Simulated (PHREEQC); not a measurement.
Part of a PHREEQC output (ion-association model, wateq4f.dat) (species under 1e-09 mol/kgw left out):

```
Initial solution 1.

-----------------------------Solution composition------------------------------

	Elements           Molality       Moles

	F                 1.792e-02   1.792e-02
	N(-3)             1.600e-02   1.600e-02
	Si                2.800e-04   2.800e-04

----------------------------Description of solution----------------------------

                                       pH  =   4.480      Charge balance
                                       pe  =   4.000
                        Activity of water  =   0.999
                 Ionic strength (mol/kgw)  =   1.627e-02
                       Mass of water (kg)  =   1.000e+00
                 Total alkalinity (eq/kg)  =  -1.920e-03
                       Temperature (°C)  =  40.00
                  Electrical balance (eq)  =   3.891e-15
 Percent error, 100*(Cat-|An|)/(Cat+|An|)  =   0.00
                               Iterations  =   9
                                  Total H  = 1.110776e+02
                                  Total O  = 5.550640e+01

----------------------------Distribution of species----------------------------

                                               Log       Log       Log    mole V
   Species          Molality    Activity  Molality  Activity     Gamma  cm³/mol

   H+              3.705e-05   3.314e-05    -4.431    -4.480    -0.048      0.00
   H2O             5.551e+01   9.994e-01     1.744    -0.000     0.000     18.16
F             1.792e-02
   F-              1.551e-02   1.356e-02    -1.809    -1.868    -0.058     (0)
   HF              8.868e-04   8.901e-04    -3.052    -3.051     0.002     (0)
   SiF6-2          2.341e-04   1.408e-04    -3.631    -3.851    -0.221     (0)
   HF2-            5.795e-05   5.068e-05    -4.237    -4.295    -0.058     (0)
   H2F2            1.180e-06   1.184e-06    -5.928    -5.927     0.002     (0)
N(-3)         1.600e-02
   NH4+            1.600e-02   1.404e-02    -1.796    -1.853    -0.057     (0)
   NH3             6.608e-07   6.608e-07    -6.180    -6.180     0.000     (0)
Si            2.800e-04
   SiF6-2          2.341e-04   1.408e-04    -3.631    -3.851    -0.221     (0)
   H4SiO4          4.587e-05   4.604e-05    -4.338    -4.337     0.002     (0)

------------------------------Saturation indices-------------------------------

  Phase               SI** log IAP   log K(313 K,   1 atm)

  Chalcedony       -0.95     -4.34   -3.39  SiO2
  Cristobalite     -0.94     -4.34   -3.39  SiO2
  H2(g)           -16.96    -20.17   -3.21  H2
  H2O(g)           -1.14     -0.00    1.14  H2O
  NH3(g)           -7.66     -6.18    1.48  NH3
  O2(g)           -44.44    -47.43   -2.98  O2
  Quartz           -0.57     -4.34   -3.77  SiO2
  Silicagel        -1.47     -4.34   -2.86  SiO2
  SiO2(a)          -1.74     -4.34   -2.59  SiO2

**For a gas, SI = log10(fugacity). Fugacity = pressure * phi / 1 atm.
  For ideal gases, phi = 1.
```

**Question.** What share of the F does its main species hold, and what mean charge does dissolved F carry?

**Answer.** F- holds 87 % of the F; over all its species the charge per F is -0.89.

This is a speciation only: nothing precipitates in the calculation. Constants without temperature data keep their 25 °C values here. SiF6-2 is the database's only silicon fluoride. Rows of some solids may be left out of the saturation table. The pe isn't typed and stays at its default of 4, so the indices of metals, sulfur and redox gases mean little. Solids whose constants lack an enthalpy keep their 25 °C log K in the table.
